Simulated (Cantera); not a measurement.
Feed: 1 mol CH₃SiH₃, 0.02 mol C₃H₈, a varied amount of H₂, at 143 Torr.

These are equilibrium values from Cantera (NASA tables, ideal gas, pure condensed phases), not measurements of a reactor. Candidate condensed phases: C, C₆H₆, C₇H₈, C₈H₁₈, Si, SiC; 87 gas species. The feed counts by its element totals alone. Kinetics and transport are ignored.

Stable condensed phases, one row left out:

```
T in K \ n(H₂) in mol
           16   27   46   80  140  240  400  690 1200
   1975     A    A    B    B    B    B    B    B    B
   1925     A    A    A    B    B    B    B    B    B
   1875     A    A    A    B    B    B    B    B    B
   1825     A    A    A    A    B    B    B    B    B
   1775     A    A    A    A    B    B    B    B    B
   1725     A    A    A    A    A    B    B    B    B
   1675     A    A    A    A    A    B    B    B    B
   1625     A    A    A    A    A    B    B    B    B
   1575     A    A    A    A    A    B    B    B    B
   1525     A    A    A    A    B    B    B    B    B
   1425     A    A    A    B    B    B    B    B    B
   1375     A    A    A    B    B    B    B    B    B
```

A: C + SiC; B: SiC.

Give the row for 1475 K.

16: C + SiC; 27: C + SiC; 46: C + SiC; 80: C + SiC; 140: SiC; 240: SiC; 400: SiC; 690: SiC; 1200: SiC.
